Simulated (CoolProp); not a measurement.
The fluid at 351.95 K and 0.129 MPa is throttled through a valve to 0.0546 MPa with no heat exchange. The same conditions are run with several fluids, on thermodynamics alone (safety and materials aside).

Model: reference Helmholtz-energy equation of state of each fluid (C3F8 (R218): Lemmon 2006; R141b: Lemmon 2006; nitrous oxide: Lemmon 2006; R1234ze(E): Thol 2016; ethane: Bücker 2006), in CoolProp.

```
fluid          temperature change (K)  final density (kg/m³)
-------------  ----------------------  ---------------------
C3F8 (R218)                      -0.6                   3.54
R141b                            -1.8                   2.22
nitrous oxide                    -0.6                  0.824
R1234ze(E)                       -0.9                   2.15
ethane                           -0.5                  0.563
```
